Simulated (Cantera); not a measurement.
An isothermal, constant-pressure homogeneous reactor starts with CH4 : H2O = 1 : 0.73 (molar parts), at 1550 K and 610000 Pa. Integrator tolerance rtol = 1e-08.

Computed with Cantera and GRI-Mech 3.0 (53 species, 325 reactions). GRI-Mech 3.0 stops at C3 and has no aromatics, soot or wall deposition, so with more carbon than oxygen in the feed, carbon stays in small species such as C2H2 where larger ones or solid carbon would form.

Question: What does this change do: CH4 1 to 1.7 parts?

Answer: 
```json
[
 {"quantity": "x(CH4) at 10.0 s", "before": "0.151 (gas-phase equilibrium 0.0775)", "after": "0.210 (gas-phase equilibrium 0.185)"},
 {"quantity": "x(H2O) at 10.0 s", "before": "0.0859 (gas-phase equilibrium 8.70e-5)", "after": "0.0390 (gas-phase equilibrium 1.96e-5)"},
 {"quantity": "x(H2O2) at 10.0 s", "before": "<1e-12 (gas-phase equilibrium <1e-12)", "after": "<1e-12 (gas-phase equilibrium <1e-12)"},
 {"quantity": "x(CH3) at 10.0 s", "before": "5.19e-5 (gas-phase equilibrium 2.43e-5)", "after": "7.31e-5 (gas-phase equilibrium 6.17e-5)"},
 {"quantity": "x(HO2) at 10.0 s", "before": "<1e-12 (gas-phase equilibrium <1e-12)", "after": "<1e-12 (gas-phase equilibrium <1e-12)"},
 {"quantity": "x(CH2CO) at 10.0 s", "before": "2.15e-6 (gas-phase equilibrium 7.06e-7)", "after": "2.45e-6 (gas-phase equilibrium 1.51e-6)"},
 {"quantity": "x(O) at 10.0 s", "before": "<1e-12 (gas-phase equilibrium <1e-12)", "after": "<1e-12 (gas-phase equilibrium <1e-12)"}
]
```

Question: What does this change do: temperature 1550 to 1375 K?

Answer: 
```json
[
 {"quantity": "x(CH4) at 10.0 s", "before": "0.151 (gas-phase equilibrium 0.0775)", "after": "0.360 (gas-phase equilibrium 0.0850)"},
 {"quantity": "x(H2O) at 10.0 s", "before": "0.0859 (gas-phase equilibrium 8.70e-5)", "after": "0.337 (gas-phase equilibrium 0.000719)"},
 {"quantity": "x(H2O2) at 10.0 s", "before": "<1e-12 (gas-phase equilibrium <1e-12)", "after": "<1e-12 (gas-phase equilibrium <1e-12)"},
 {"quantity": "x(CH3) at 10.0 s", "before": "5.19e-5 (gas-phase equilibrium 2.43e-5)", "after": "2.14e-5 (gas-phase equilibrium 2.86e-6)"},
 {"quantity": "x(HO2) at 10.0 s", "before": "<1e-12 (gas-phase equilibrium <1e-12)", "after": "<1e-12 (gas-phase equilibrium <1e-12)"},
 {"quantity": "x(CH2CO) at 10.0 s", "before": "2.15e-6 (gas-phase equilibrium 7.06e-7)", "after": "6.51e-6 (gas-phase equilibrium 1.78e-7)"},
 {"quantity": "x(O) at 10.0 s", "before": "<1e-12 (gas-phase equilibrium <1e-12)", "after": "<1e-12 (gas-phase equilibrium <1e-12)"}
]
```
